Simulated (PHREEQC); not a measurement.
Part of a PHREEQC output (ion-association model, phreeqc.dat) (species under 1e-09 mol/kgw left out):

```
Initial solution 1.

-----------------------------Solution composition------------------------------

	Elements           Molality       Moles

	Cu(2)             1.700e-02   1.700e-02
	S(6)              1.700e-02   1.700e-02

----------------------------Description of solution----------------------------

                                       pH  =   4.251      Charge balance
                                       pe  =   4.000
    Specific Conductance (µS/cm,  85°C)  = 5718
                        Density (g/cm³)  =   0.97125
                               Volume (L)  =   1.03240
                        Activity of water  =   1.000
                 Ionic strength (mol/kgw)  =   4.208e-02
                       Mass of water (kg)  =   1.000e+00
                 Total alkalinity (eq/kg)  =  -7.001e-14
                       Temperature (°C)  =  85.00
                  Electrical balance (eq)  =  -3.589e-12
 Percent error, 100*(Cat-|An|)/(Cat+|An|)  =  -0.00
                               Iterations  =   8
                                  Total H  = 1.110129e+02
                                  Total O  = 5.557443e+01

----------------------------Distribution of species----------------------------

                                               Log       Log       Log    mole V
   Species          Molality    Activity  Molality  Activity     Gamma  cm³/mol

   H+              6.630e-05   5.606e-05    -4.178    -4.251    -0.073      0.00
   OH-             7.112e-09   5.710e-09    -8.148    -8.243    -0.095     -4.58
   H2O             5.551e+01   9.995e-01     1.744    -0.000     0.000     18.60
Cu(2)         1.700e-02
   Cu+2            1.041e-02   4.816e-03    -1.983    -2.317    -0.335    -27.83
   CuSO4           6.380e-03   6.442e-03    -2.195    -2.191     0.004     17.11
   Cu2(OH)2+2      1.064e-04   4.597e-05    -3.973    -4.337    -0.364     (0)
   CuOH+           1.063e-06   8.587e-07    -5.973    -6.066    -0.093     (0)
   Cu(OH)2         3.168e-08   3.199e-08    -7.499    -7.495     0.004     (0)
S(6)          1.700e-02
   SO4-2           1.047e-02   4.640e-03    -1.980    -2.334    -0.354     15.69
   CuSO4           6.380e-03   6.442e-03    -2.195    -2.191     0.004     17.11
   HSO4-           1.476e-04   1.197e-04    -3.831    -3.922    -0.091     41.46

------------------------------Saturation indices-------------------------------

  Phase               SI** log IAP   log K(358 K,   1 atm)

  H2(g)           -16.75    -19.87   -3.12  H2
  H2O(g)           -0.25     -0.00    0.25  H2O
  O2(g)           -33.41    -36.52   -3.11  O2

**For a gas, SI = log10(fugacity). Fugacity = pressure * phi / 1 atm.
  For ideal gases, phi = 1.
```

Task: What share of the Cu does its main species hold, and what mean charge does dissolved Cu carry?

Result: Cu+2 holds 61 % of the Cu; over all its species the charge per Cu is 1.24.

This is a speciation only: nothing precipitates in the calculation. Complexes and solids missing from the database can't appear. Away from 25 °C the constants follow the database's enthalpies or fits; those with neither stay at their 25 °C values. Rows of some solids may be left out of the saturation table. The pe isn't typed and stays at its default of 4, so the indices of metals, sulfur and redox gases mean little. Solids whose constants lack an enthalpy keep their 25 °C log K in the table.
